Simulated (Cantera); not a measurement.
Predominance diagram of Cu at 600 K against the partial pressures of O2 and F2 (log10, bar). Standard-state values (1 bar) from the NASA 1993 polynomials, evaluated with Cantera. Candidates: Cu(s), CuF2(s), CuO(s), Cu2O(s). Only these pure phases compete in this equilibrium. 

```
log p(F2) \ log p(O2)
        columns: -21, -19.7, -18.4, -17.1, -15.8, -14.4, -13.1, -11.8, -10.5, -9.2, -7.9, -6.6, -5.2, -3.9, -2.6, -1.3, 0
      0  A A A A A A A A A A A A A A A A A
   -5.5  A A A A A A A A A A A A A A A A A
  -11.1  A A A A A A A A A A A A A A A A A
  -16.6  A A A A A A A A A A A A A A A A A
  -22.2  A A A A A A A A A A A A A A A A A
  -27.7  A A A A A A A A A A A A A A A A A
  -33.2  A A A A A A A A A A A A B B B B B
  -38.8  C C C C C C B B B B B B B B B B B
  -44.3  C C C C C C B B B B B B B B B B B
  -49.8  C C C C C C B B B B B B B B B B B
  -55.4  C C C C C C B B B B B B B B B B B
  -60.9  C C C C C C B B B B B B B B B B B
  -66.5  C C C C C C B B B B B B B B B B B
    -72  C C C C C C B B B B B B B B B B B
```

A: CuF2(s); B: CuO(s); C: Cu2O(s).
